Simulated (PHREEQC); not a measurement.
PHREEQC input (ion-association model, phreeqc.dat):

```
SOLUTION 1
  temp 25
  units mol/kgw
  pH 7 charge
  S(6) 0.0043
  Mg 0.0043
  Cl 0.00057
  Na 0.00047
END
```

Output (species under 1e-10 mol/kgw left out):

```
Initial solution 1.

-----------------------------Solution composition------------------------------

	Elements           Molality       Moles

	Cl                5.700e-04   5.700e-04
	Mg                4.300e-03   4.300e-03
	Na                4.700e-04   4.700e-04
	S(6)              4.300e-03   4.300e-03

----------------------------Description of solution----------------------------

                                       pH  =   4.125      Charge balance
                                       pe  =   4.000
    Specific Conductance (µS/cm,  25°C)  = 831
                        Density (g/cm³)  =   0.99760
                               Volume (L)  =   1.00296
                        Activity of water  =   1.000
                 Ionic strength (mol/kgw)  =   1.368e-02
                       Mass of water (kg)  =   1.000e+00
                 Total alkalinity (eq/kg)  =  -1.000e-04
                       Temperature (°C)  =  25.00
                  Electrical balance (eq)  =   1.204e-11
 Percent error, 100*(Cat-|An|)/(Cat+|An|)  =   0.00
                               Iterations  =   8
                                  Total H  = 1.110125e+02
                                  Total O  = 5.552342e+01

----------------------------Distribution of species----------------------------

                                               Log       Log       Log    mole V
   Species          Molality    Activity  Molality  Activity     Gamma  cm³/mol

   H+              8.310e-05   7.504e-05    -4.080    -4.125    -0.044      0.00
   OH-             1.522e-10   1.349e-10    -9.818    -9.870    -0.053     -4.01
   H2O             5.551e+01   9.999e-01     1.744    -0.000     0.000     18.07
Cl            5.700e-04
   Cl-             5.700e-04   5.055e-04    -3.244    -3.296    -0.052     18.15
Mg            4.300e-03
   Mg+2            3.289e-03   2.103e-03    -2.483    -2.677    -0.194    -21.57
   MgSO4           1.011e-03   1.014e-03    -2.995    -2.994     0.001      5.84
   MgOH+           1.135e-10   1.017e-10    -9.945    -9.993    -0.048     (0)
Na            4.700e-04
   Na+             4.652e-04   4.142e-04    -3.332    -3.383    -0.050     -1.36
   NaSO4-          4.787e-06   4.272e-06    -5.320    -5.369    -0.049     14.48
S(6)          4.300e-03
   SO4-2           3.267e-03   2.058e-03    -2.486    -2.687    -0.201     14.83
   MgSO4           1.011e-03   1.014e-03    -2.995    -2.994     0.001      5.84
   HSO4-           1.690e-05   1.501e-05    -4.772    -4.823    -0.051     40.36
   NaSO4-          4.787e-06   4.272e-06    -5.320    -5.369    -0.049     14.48

------------------------------Saturation indices-------------------------------

  Phase               SI** log IAP   log K(298 K,   1 atm)

  H2(g)           -16.30    -19.40   -3.10  H2
  H2O(g)           -1.50     -0.00    1.50  H2O
  Halite           -8.25     -6.68    1.57  NaCl
  O2(g)           -50.69    -53.58   -2.89  O2

**For a gas, SI = log10(fugacity). Fugacity = pressure * phi / 1 atm.
  For ideal gases, phi = 1.
```

This is a speciation only: nothing precipitates in the calculation. Rows of some solids may be left out of the saturation table. The pe isn't typed and stays at its default of 4, so the indices of metals, sulfur and redox gases mean little.
